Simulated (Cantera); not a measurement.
Source: NASA polynomial tables (part measured, part estimated), evaluated in Cantera. Values are per mole of reaction as written; species without (g) are pure solids or liquids, kept so even where they would boil at 1 bar.

Problem. Between 300 and 973 K, where is each reaction favourable under standard conditions?
- Ca(OH)₂ → Ca(g) + H₂O₂(g)

Solution. 
- Ca(OH)₂ → Ca(g) + H₂O₂(g): ΔG° is 936 kJ at 300 K and 745 kJ at 973 K; it stays positive (K < 1). ΔH° is 1005 kJ and ΔS° 268 J/K at 973 K.
